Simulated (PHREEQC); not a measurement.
PHREEQC input (ion-association model, wateq4f.dat):

```
SOLUTION 1
  temp 20
  units mol/kgw
  pH 7 charge
  N(5) 0.0026
  Ag 0.0026
  Br 1.3
  K 1.3
  C(4) 1 CO2(g) -3.4
END
```

Output (species under 1e-10 mol/kgw left out):

```
Initial solution 1.

-----------------------------Solution composition------------------------------

	Elements           Molality       Moles

	Ag                2.600e-03   2.600e-03
	Br                1.300e+00   1.300e+00
	C(4)              1.517e-05   1.517e-05  Equilibrium with CO2(g)
	K                 1.300e+00   1.300e+00
	N(5)              2.600e-03   2.600e-03

----------------------------Description of solution----------------------------

                                       pH  =   5.574      Charge balance
                                       pe  =   4.000
                        Activity of water  =   0.956
                 Ionic strength (mol/kgw)  =   1.303e+00
                       Mass of water (kg)  =   1.000e+00
                 Total alkalinity (eq/kg)  =   5.536e-15
                       Total CO2 (mol/kg)  =   1.517e-05
                       Temperature (°C)  =  20.00
                  Electrical balance (eq)  =  -5.651e-15
 Percent error, 100*(Cat-|An|)/(Cat+|An|)  =  -0.00
                               Iterations  =  19
                                  Total H  = 1.110124e+02
                                  Total O  = 5.551405e+01

----------------------------Distribution of species----------------------------

                                               Log       Log       Log    mole V
   Species          Molality    Activity  Molality  Activity     Gamma  cm³/mol

   H+              3.612e-06   2.664e-06    -5.442    -5.574    -0.132      0.00
   OH-             4.331e-09   2.436e-09    -8.363    -8.613    -0.250     (0)
   H2O             5.551e+01   9.558e-01     1.744    -0.020     0.000     18.05
Ag            2.600e-03
   AgBr3-2         2.547e-03   1.313e-03    -2.594    -2.882    -0.288     (0)
   AgBr2-          5.259e-05   4.456e-05    -4.279    -4.351    -0.072     (0)
   AgBr            2.750e-08   3.711e-08    -7.561    -7.430     0.130     (0)
Br            1.300e+00
   Br-             1.292e+00   1.095e+00     0.111     0.039    -0.072     (0)
   AgBr3-2         2.547e-03   1.313e-03    -2.594    -2.882    -0.288     (0)
   AgBr2-          5.259e-05   4.456e-05    -4.279    -4.351    -0.072     (0)
   AgBr            2.750e-08   3.711e-08    -7.561    -7.430     0.130     (0)
C(4)          1.517e-05
   CO2             1.156e-05   1.560e-05    -4.937    -4.807     0.130     (0)
   HCO3-           3.608e-06   2.323e-06    -5.443    -5.634    -0.191     (0)
   CO3-2           2.136e-10   3.672e-11    -9.670   -10.435    -0.765     (0)
K             1.300e+00
   K+              1.300e+00   7.647e-01     0.114    -0.117    -0.230     (0)
N(5)          2.600e-03
   NO3-            2.600e-03   1.390e-03    -2.585    -2.857    -0.272     (0)

------------------------------Saturation indices-------------------------------

  Phase               SI** log IAP   log K(293 K,   1 atm)

  Ag2CO3          -22.67    -33.85  -11.19  Ag2CO3
  Ag2O            -25.00    -12.29   12.71  Ag2O
  AgMetal          -1.88    -15.71  -13.83  Ag
  Bromyrite         0.85    -11.67  -12.52  AgBr
  CO2(g)           -3.40     -4.81   -1.41  CO2
  H2(g)           -19.15    -22.28   -3.13  H2
  H2O(g)           -1.66     -0.02    1.64  H2O
  O2(g)           -46.65    -49.51   -2.85  O2

**For a gas, SI = log10(fugacity). Fugacity = pressure * phi / 1 atm.
  For ideal gases, phi = 1.
```

This is a speciation only: nothing precipitates in the calculation. Saturation is exceeded, for instance for Bromyrite; the values hold only as long as no solid forms. Caution: at this ionic strength the ion-association model is outside its range; a Pitzer model would be the better tool where its parameters exist. Complexes and solids missing from the database can't appear. Rows of some solids may be left out of the saturation table. The pe isn't typed and stays at its default of 4, so the indices of metals, sulfur and redox gases mean little.
